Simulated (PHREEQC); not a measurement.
0.18 g of hydrous ferric oxide (600 m²/g; 0.2 weak and 0.005 strong sites per Fe, Dzombak-Morel constants, diffuse double layer) in 1 kg of water with 0.005 mol/kgw of an inert sodium salt and 3e-06 mol CdCl2, at 25 °C; the pH is set by adding NaOH or the inert anion's acid. O2 is buffered at 0.21 atm. No CO2 enters from the air. No solid was allowed to form.

Base run: PHREEQC, ion-association model, wateq4f.dat. Each further column changes one thing. The table gives surface charge σ (C/m²).

```
pH     base  background salt from 0.005 to 0.0005 mol/kgw  oxide from 0.18 to 0.9 g/kgw  0.00017 mol/kgw CaCl2 added
---  ------  --------------------------------------------  ----------------------------  ---------------------------
4     0.183                                         0.099                         0.187                        0.188
5     0.090                                         0.039                         0.092                        0.093
6     0.038                                         0.014                         0.038                        0.039
6.5   0.023                                         0.008                         0.023                          ___
7.5   0.006                                         0.002                         0.006                        0.007
8.5  -0.004                                        -0.001                        -0.004                       -0.002
9.5  -0.017                                           ___                        -0.018                       -0.007
10   -0.030                                        -0.012                           ___                       -0.009
11   -0.080                                           ___                        -0.082                       -0.022
12   -0.213                                        -0.196                        -0.216                          ___
```

Question: Fill in the missing entries.

Answer: 
- 6.5, 0.00017 mol/kgw CaCl2 added: 0.024
- 9.5, background salt from 0.005 to 0.0005 mol/kgw: -0.006
- 10, oxide from 0.18 to 0.9 g/kgw: -0.031
- 11, background salt from 0.005 to 0.0005 mol/kgw: -0.048
- 12, 0.00017 mol/kgw CaCl2 added: -0.050
